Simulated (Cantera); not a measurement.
An isothermal, constant-pressure homogeneous reactor starts with C₂H₄ : O₂ : N₂ = 0.015 : 0.0096 : 1 (molar parts), equivalence ratio 4.7, at 1400 K and 1.00 bar.

Computed with Cantera and GRI-Mech 3.0 (53 species, 325 reactions). GRI-Mech 3.0 was tuned for natural gas; its chemistry of ethylene as a main component is partial and can be far from experiment. GRI-Mech 3.0 stops at C3 and has no aromatics, soot or wall deposition, so with more carbon than oxygen in the feed, carbon stays in small species such as C2H2 where larger ones or solid carbon would form.

One state of this run: x C₂H₄ = 0.00727; x O₂ = 0.00457; x NO = 1.29e-7; x CH₃ = 0.000204; x H = 9.65e-5; x CO₂ = 0.000252. x: mole fraction; the columns are a selection and need not sum to one.

**Question.** Which value of t (s) does it belong to?
A) 0.00143
B) 0.000412
C) 100
D) 0.203

**Answer.** B, 0.000412
